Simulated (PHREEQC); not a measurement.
Part of a PHREEQC output (ion-association model, phreeqc.dat) (species under 1e-09 mol/kgw left out):

```
Initial solution 1.

-----------------------------Solution composition------------------------------

	Elements           Molality       Moles

	Cu(2)             3.500e-01   3.500e-01
	Na                7.400e-04   7.400e-04
	S(6)              4.034e-01   4.034e-01

----------------------------Description of solution----------------------------

                                       pH  =   1.654      Charge balance
                                       pe  =   4.000
    Specific Conductance (µS/cm,  25°C)  = 29010
                        Density (g/cm³)  =   1.05403
                               Volume (L)  =   1.00672
                        Activity of water  =   0.990
                 Ionic strength (mol/kgw)  =   6.886e-01
                       Mass of water (kg)  =   1.000e+00
                 Total alkalinity (eq/kg)  =  -1.060e-01
                       Temperature (°C)  =  25.00
                  Electrical balance (eq)  =   0.000e+00
 Percent error, 100*(Cat-|An|)/(Cat+|An|)  =   0.00
                               Iterations  =  22
                                  Total H  = 1.111184e+02
                                  Total O  = 5.711970e+01

----------------------------Distribution of species----------------------------

                                               Log       Log       Log    mole V
   Species          Molality    Activity  Molality  Activity     Gamma  cm³/mol

   H+              2.944e-02   2.220e-02    -1.531    -1.654    -0.123      0.00
   H2O             5.551e+01   9.897e-01     1.744    -0.004     0.000     18.07
Cu(2)         3.500e-01
   CuSO4           1.796e-01   2.104e-01    -0.746    -0.677     0.069     13.09
   Cu+2            1.704e-01   3.884e-02    -0.768    -1.411    -0.642    -25.30
   CuOH+           2.759e-08   1.731e-08    -7.559    -7.762    -0.202     (0)
Na            7.400e-04
   Na+             6.482e-04   4.654e-04    -3.188    -3.332    -0.144     -0.49
   NaSO4-          9.180e-05   6.189e-05    -4.037    -4.208    -0.171     21.29
S(6)          4.034e-01
   CuSO4           1.796e-01   2.104e-01    -0.746    -0.677     0.069     13.09
   SO4-2           1.472e-01   2.654e-02    -0.832    -1.576    -0.744     17.53
   HSO4-           7.656e-02   5.729e-02    -1.116    -1.242    -0.126     40.97
   NaSO4-          9.180e-05   6.189e-05    -4.037    -4.208    -0.171     21.29

------------------------------Saturation indices-------------------------------

  Phase               SI** log IAP   log K(298 K,   1 atm)

  H2(g)           -11.36    -14.46   -3.10  H2
  H2O(g)           -1.51     -0.00    1.50  H2O
  O2(g)           -60.58    -63.47   -2.89  O2

**For a gas, SI = log10(fugacity). Fugacity = pressure * phi / 1 atm.
  For ideal gases, phi = 1.
```

Problem. What share of the Cu does its main species hold, and what mean charge does dissolved Cu carry?

Solution. CuSO4 holds 51 % of the Cu; over all its species the charge per Cu is 0.97.

This is a speciation only: nothing precipitates in the calculation. Species that the database lacks are ignored. Rows of some solids may be left out of the saturation table. The pe isn't typed and stays at its default of 4, so the indices of metals, sulfur and redox gases mean little.
